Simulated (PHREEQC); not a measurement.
A made-up water analysis in mg/kgw, 25 °C, pH 6.92, pe 8:

```
constituent         mg/kgw
------------------  ------
Na                    7.44
K                   0.0884
Ca                    35.8
Mg                    9.08
Cl                     4.4
S(6) as SO4           7.32
Alkalinity as HCO3     159
B                     0.06
Ba                   0.792
N(5) as NO3         0.0956
```

Valence states are taken as typed.

Equilibrium calculation in PHREEQC: ion-association model, phreeqc.dat.

Task: The ionic strength comes out as 0.00413 mol/kgw. What activity coefficients do Ba+2, MgHCO3+, SO4-2, Mg+2, Na+ get?

Result: Ba+2 0.76, MgHCO3+ 0.93, SO4-2 0.76, Mg+2 0.76, Na+ 0.93.

This is a speciation only: nothing precipitates in the calculation. Saturation is exceeded, for instance for Barite; the values hold only as long as no solid forms. Complexes and solids missing from the database can't appear.
